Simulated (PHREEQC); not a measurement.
Part of a PHREEQC output (ion-association model, wateq4f.dat) (species under 1e-09 mol/kgw left out):

```
Initial solution 1.

-----------------------------Solution composition------------------------------

	Elements           Molality       Moles

	K                 2.601e-01   2.601e-01
	S(6)              4.100e-05   4.100e-05
	Si                5.700e-04   5.700e-04

----------------------------Description of solution----------------------------

                                       pH  =  13.253      Charge balance
                                       pe  =   4.000
                        Activity of water  =   0.991
                 Ionic strength (mol/kgw)  =   2.605e-01
                       Mass of water (kg)  =   1.000e+00
                 Total alkalinity (eq/kg)  =   2.600e-01
                       Temperature (°C)  =  25.00
                  Electrical balance (eq)  =  -5.862e-13
 Percent error, 100*(Cat-|An|)/(Cat+|An|)  =  -0.00
                               Iterations  =  12
                                  Total H  = 1.112727e+02
                                  Total O  = 5.576766e+01

----------------------------Distribution of species----------------------------

                                               Log       Log       Log    mole V
   Species          Molality    Activity  Molality  Activity     Gamma  cm³/mol

   OH-             2.590e-01   1.775e-01    -0.587    -0.751    -0.164     (0)
   H2O             5.551e+01   9.912e-01     1.744    -0.004     0.000     18.07
K             2.601e-01
   K+              2.601e-01   1.799e-01    -0.585    -0.745    -0.160     (0)
   KSO4-           1.289e-05   9.412e-06    -4.890    -5.026    -0.137     (0)
S(6)          4.100e-05
   SO4-2           2.811e-05   7.447e-06    -4.551    -5.128    -0.577     (0)
   KSO4-           1.289e-05   9.412e-06    -4.890    -5.026    -0.137     (0)
Si            5.700e-04
   H2SiO4-2        4.272e-04   1.214e-04    -3.369    -3.916    -0.546     (0)
   H3SiO4-         1.428e-04   9.973e-05    -3.845    -4.001    -0.156     (0)
   H4SiO4          3.560e-08   3.780e-08    -7.449    -7.422     0.026     (0)

------------------------------Saturation indices-------------------------------

  Phase               SI** log IAP   log K(298 K,   1 atm)

  Chalcedony       -3.86     -7.41   -3.55  SiO2
  Cristobalite     -3.83     -7.41   -3.59  SiO2
  H2(g)           -34.51    -37.66   -3.15  H2
  H2O(g)           -1.51     -0.00    1.51  H2O
  O2(g)           -14.18    -17.08   -2.89  O2
  Quartz           -3.43     -7.41   -3.98  SiO2
  Silicagel        -4.40     -7.41   -3.02  SiO2
  SiO2(a)          -4.70     -7.41   -2.71  SiO2

**For a gas, SI = log10(fugacity). Fugacity = pressure * phi / 1 atm.
  For ideal gases, phi = 1.
```

**Question.** What share of the Si does its main species hold, and what mean charge does dissolved Si carry?

**Answer.** H2SiO4-2 holds 75 % of the Si; over all its species the charge per Si is -1.75.

This is a speciation only: nothing precipitates in the calculation. Complexes and solids missing from the database can't appear. Rows of some solids may be left out of the saturation table. The pe isn't typed and stays at its default of 4, so the indices of metals, sulfur and redox gases mean little.
